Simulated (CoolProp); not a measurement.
CF3OCH3 (HFE-143m) along the isotherm 420 K: fugacity coefficient from the reference equation and from simpler models built on Tc = 377.9 K, pc = 36.45 bar, ω = 0.289; each cubic takes its own stable root.

Values from CoolProp's reference Helmholtz-energy equation of state, Akasaka 2012.

```json
[
 {"p (bar)": "5.14", "phase": "gas", "reference": "0.9647", "Redlich-Kwong": "0.9650", "Soave-Redlich-Kwong": "0.9672"},
 {"p (bar)": "10.3", "phase": "gas", "reference": "0.9299", "Redlich-Kwong": "0.9305", "Soave-Redlich-Kwong": "0.9349"},
 {"p (bar)": "15.4", "phase": "gas", "reference": "0.8961", "Redlich-Kwong": "0.8969", "Soave-Redlich-Kwong": "0.9036"},
 {"p (bar)": "20.6", "phase": "gas", "reference": "0.8622", "Redlich-Kwong": "0.8632", "Soave-Redlich-Kwong": "0.8721"},
 {"p (bar)": "25.7", "phase": "gas", "reference": "0.8296", "Redlich-Kwong": "0.8307", "Soave-Redlich-Kwong": "0.8418"},
 {"p (bar)": "30.9", "phase": "gas", "reference": "0.7969", "Redlich-Kwong": "0.7979", "Soave-Redlich-Kwong": "0.8114"},
 {"p (bar)": "36", "phase": "gas", "reference": "0.7654", "Redlich-Kwong": "0.7662", "Soave-Redlich-Kwong": "0.7821"},
 {"p (bar)": "41.1", "phase": "supercritical", "reference": "0.7344", "Redlich-Kwong": "0.7348", "Soave-Redlich-Kwong": "0.7533"},
 {"p (bar)": "46.3", "phase": "supercritical", "reference": "0.7033", "Redlich-Kwong": "0.7032", "Soave-Redlich-Kwong": "0.7245"},
 {"p (bar)": "51.4", "phase": "supercritical", "reference": "0.6734", "Redlich-Kwong": "0.6726", "Soave-Redlich-Kwong": "0.6969"},
 {"p (bar)": "56.6", "phase": "supercritical", "reference": "0.6436", "Redlich-Kwong": "0.6423", "Soave-Redlich-Kwong": "0.6696"},
 {"p (bar)": "61.7", "phase": "supercritical", "reference": "0.6156", "Redlich-Kwong": "0.6141", "Soave-Redlich-Kwong": "0.6441"},
 {"p (bar)": "66.9", "phase": "supercritical", "reference": "0.5886", "Redlich-Kwong": "0.5877", "Soave-Redlich-Kwong": "0.6197"},
 {"p (bar)": "72", "phase": "supercritical", "reference": "0.5642", "Redlich-Kwong": "0.5643", "Soave-Redlich-Kwong": "0.5976"}
]
```
